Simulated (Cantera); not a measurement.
Cantera run:

```python
import numpy as np
import cantera as ct

gas_names = """
    C CN CO CO2 C2 CCN CNC C2N2 C2O C3 C3O2 C4 C4N2 C5 N NCO NO NO2 NO3 N2 N2O O O2 O3 Ti TiO TiO2
""".split()
cond_names = """
    C(gr) Ti(a) Ti(b) Ti(L) TiC(s) TiC(L) TiN(s) TiN(L) TiO(a) TiO(b) TiO(L) TiO2(ru) TiO2(L) Ti2O3(a)
    Ti2O3(b) Ti2O3(L) Ti3O5(a) Ti3O5(b) Ti3O5(L) Ti4O7(s) Ti4O7(L)
""".split()


# ... load() reads the species with a 1 bar reference pressure and builds the phases ...
atoms = {
    'Ti': {'Ti': 1},
    'CO2': {'C': 1, 'O': 2},
    'N2': {'N': 2},
}
top_T = {'C(gr)': 4500}  # K; cautious upper limits of use, not melting points


# ... equilibrate(T, P, feed) seeds the gas with the atoms and calls Mixture.equilibrate('TP', solver="vcs", rtol=1e-11, max_steps=5000) ...
results = []
feed = {'Ti': 1, 'CO2': 0.76, 'N2': 70}  # mol
P = 390000  # Pa
for T in [1050, 1100, 1150, 1200, 1250, 1300, 1350, 1400, 1450, 1500, 1550, 1600, 1650, 1700]:
    mix = equilibrate(T, P, feed)
    results.append((T, P, feed, dict(zip(mix.species_names, mix.species_moles))))

top = {s: max(r[3][s] / sum(r[3][g] for g in gas_names) for r in results) for s in gas_names}
cols = sorted((s for s in top if top[s] > 1e-05), key=lambda s: -top[s])[:6]
seen = [c for c in cond_names if any(r[3].get(c, 0) > 1e-12 for r in results)]
print("log10 of partial pressures in bar; condensed amounts in mol")
print(f"{'T/K':>10s}" + "".join(f"{s[:9]:>10s}" for s in cols + seen))
for T, P, feed, n in results:
    ng = sum(n[g] for g in gas_names)
    print(f"{T:10.4g}" + "".join(f"{np.log10(max(n[s] / ng * P / 1e5, 1e-99)):10.3f}" for s in cols)
          + "".join(f"{n.get(c, 0):10.4g}" for c in seen))
```

Result:

```
log10 of partial pressures in bar; condensed amounts in mol
       T/K        N2        CO       CO2     C(gr)    TiN(s)  TiO2(ru)  Ti3O5(b)  Ti4O7(s)
      1050     0.591    -2.492    -5.655    0.7023    0.2689    0.7311         0         0
      1100     0.590    -2.064    -5.182     0.605    0.3176    0.6824         0         0
      1150     0.589    -1.674    -4.752    0.3784     0.431     0.569         0         0
      1200     0.586    -1.376    -4.417         0    0.6203    0.3797         0         0
      1250     0.586    -1.377    -4.393         0    0.5661         0         0    0.1085
      1300     0.586    -1.377    -4.379         0    0.5661         0         0    0.1085
      1350     0.586    -1.377    -4.367         0    0.5662         0         0    0.1085
      1400     0.586    -1.377    -4.355         0    0.5662         0         0    0.1085
      1450     0.586    -1.377    -4.346         0    0.5445         0    0.1518         0
      1500     0.586    -1.377    -4.343         0    0.5445         0    0.1518         0
      1550     0.586    -1.377    -4.340         0    0.5445         0    0.1518         0
      1600     0.586    -1.377    -4.338         0    0.5445         0    0.1518         0
      1650     0.586    -1.377    -4.336         0    0.5445         0    0.1518         0
      1700     0.586    -1.377    -4.334         0    0.5445         0    0.1518         0
```

Cantera equilibrium calculation (NASA polynomials, part measured and part estimated; ideal gas, pure solids and liquids). Mutual solubility and eutectic melting of coexisting phases are not modelled. TiN: taken at fixed stoichiometry. Condensed phases not in the tables: Magnéli phases beyond Ti4O7.
